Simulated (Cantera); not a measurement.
What does this Cantera script print?

```python
import numpy as np
import cantera as ct

gas_names = """
    F FO FO2 F2 F2O FS2F,fluorodisu H HF HOF HO2 HSO3F H2 H2F2 H2O H2O2 H2S H2SO4 H3F3 H4F4 H5F5 H6F6
    H7F7 O OH O2 O3 S SF SF2 SF3 SF4 SF5 SF6 SH SO SOF2 SO2 SO2F2 SO3 S2 S2F2,thiothiony S2O S8
""".split()
cond_names = """
    H2O(s) H2O(L) H2SO4(L) S(cr1) S(cr2) S(L)
""".split()


def load(file, names, dense=False):
    # The tables refer to 1 bar. Condensed volumes are neglected.
    table = {s.name: s for s in ct.Species.list_from_file(file)}
    out = []
    for n in names:
        d = dict(table[n].input_data)
        d["thermo"] = dict(d["thermo"], **{"reference-pressure": 1e5})
        if dense:
            d["equation-of-state"] = {"model": "constant-volume", "density": "1e6 g/cm^3"}
        out.append(ct.Species.from_dict(d))
    return out


gas = ct.Solution(thermo="ideal-gas", species=load("nasa_gas.yaml", gas_names))
cond = {s.name: ct.Solution(thermo="fixed-stoichiometry", species=[s], name=s.name)
        for s in load("nasa_condensed.yaml", cond_names, dense=True)}
atoms = {
    'SF6': {'S': 1, 'F': 6},
    'H2': {'H': 2},
    'O2': {'O': 2},
}
top_T = {}  # K; cautious upper limits of use, not melting points


def equilibrate(T, P, feed):
    n = {}
    for name, mol in feed.items():
        for a, k in atoms[name].items():
            n[a] = n.get(a, 0.0) + k * mol
    gas.TPX = T, P, n
    mass = sum(n.values()) * gas.mean_molecular_weight
    gas.equilibrate("TP")
    valid = [c for c in cond.values() if c.min_temp <= T <= top_T.get(c.name, c.max_temp)]
    mix = ct.Mixture([(gas, mass / gas.mean_molecular_weight)] + [(c, 0.0) for c in valid])
    mix.T, mix.P = T, P
    mix.equilibrate("TP", solver="vcs", rtol=1e-11, max_steps=5000)
    return mix


results = []
feed = {'SF6': 1, 'H2': 2.8, 'O2': 0.93}  # mol
P = 1000  # Pa
for T in [2275, 2325, 2375, 2425, 2475, 2525, 2575, 2625, 2675]:
    mix = equilibrate(T, P, feed)
    results.append((T, P, feed, dict(zip(mix.species_names, mix.species_moles))))
    x = sorted(zip(gas.X, gas.species_names), reverse=True)
    print(f"T = {T:g} K  P = {P:g} Pa  gas = {mix.phase_moles(0):.4g} mol")
    print("   x: " + "  ".join(f"{s} {v:.3e}" for v, s in x if v > 0.0001))
    print("   condensed (mol): " + ("  ".join(f"{mix.phase(i).name} {mix.phase_moles(i):.4g}"
          for i in range(1, mix.n_phases) if mix.phase_moles(i) > 1e-12) or "none"))
```

Result:

```
T = 2275 K  P = 1000 Pa  gas = 7.042 mol
   x: HF 7.950e-01  SO2 1.144e-01  F 5.684e-02  SO 2.559e-02  O2 3.524e-03  O 2.545e-03  S 1.612e-03  SF 1.271e-04  H 1.107e-04  S2 1.080e-04
   condensed (mol): none
T = 2325 K  P = 1000 Pa  gas = 7.065 mol
   x: HF 7.923e-01  SO2 1.100e-01  F 5.685e-02  SO 2.908e-02  O2 5.004e-03  O 4.057e-03  S 2.108e-03  H 2.160e-04  S2 1.125e-04  SF 1.112e-04  OH 1.066e-04
   condensed (mol): none
T = 2375 K  P = 1000 Pa  gas = 7.094 mol
   x: HF 7.887e-01  SO2 1.046e-01  F 5.694e-02  SO 3.319e-02  O2 6.697e-03  O 6.202e-03  S 2.814e-03  H 4.087e-04  OH 1.894e-04  S2 1.246e-04  SF 1.010e-04
   condensed (mol): none
T = 2425 K  P = 1000 Pa  gas = 7.132 mol
   x: HF 7.840e-01  SO2 9.819e-02  F 5.718e-02  SO 3.781e-02  O 9.145e-03  O2 8.532e-03  S 3.796e-03  H 7.504e-04  OH 3.214e-04  S2 1.437e-04
   condensed (mol): none
T = 2475 K  P = 1000 Pa  gas = 7.181 mol
   x: HF 7.778e-01  SO2 9.085e-02  F 5.769e-02  SO 4.281e-02  O 1.306e-02  O2 1.042e-02  S 5.138e-03  H 1.335e-03  OH 5.215e-04  S2 1.700e-04
   condensed (mol): none
T = 2525 K  P = 1000 Pa  gas = 7.242 mol
   x: HF 7.698e-01  SO2 8.264e-02  F 5.863e-02  SO 4.798e-02  O 1.813e-02  O2 1.226e-02  S 6.937e-03  H 2.300e-03  OH 8.097e-04  S2 2.035e-04  H2O 1.111e-04
   condensed (mol): none
T = 2575 K  P = 1000 Pa  gas = 7.318 mol
   x: HF 7.596e-01  SO2 7.370e-02  F 6.021e-02  SO 5.303e-02  O 2.449e-02  O2 1.394e-02  S 9.300e-03  H 3.823e-03  OH 1.201e-03  S2 2.442e-04  H2O 1.699e-04  H2 1.218e-04
   condensed (mol): none
T = 2625 K  P = 1000 Pa  gas = 7.411 mol
   x: HF 7.468e-01  SO2 6.423e-02  F 6.266e-02  SO 5.762e-02  O 3.227e-02  O2 1.533e-02  S 1.234e-02  H 6.121e-03  OH 1.700e-03  S2 2.914e-04  H2O 2.431e-04  H2 2.079e-04
   condensed (mol): none
T = 2675 K  P = 1000 Pa  gas = 7.525 mol
   x: HF 7.311e-01  F 6.618e-02  SO 6.135e-02  SO2 5.453e-02  O 4.148e-02  O2 1.633e-02  S 1.615e-02  H 9.430e-03  OH 2.292e-03  S2 3.433e-04  H2 3.333e-04  H2O 3.242e-04
   condensed (mol): none
```

Equilibrium computed with Cantera from the NASA thermochemical tables; the gas is ideal and each condensed phase is pure.
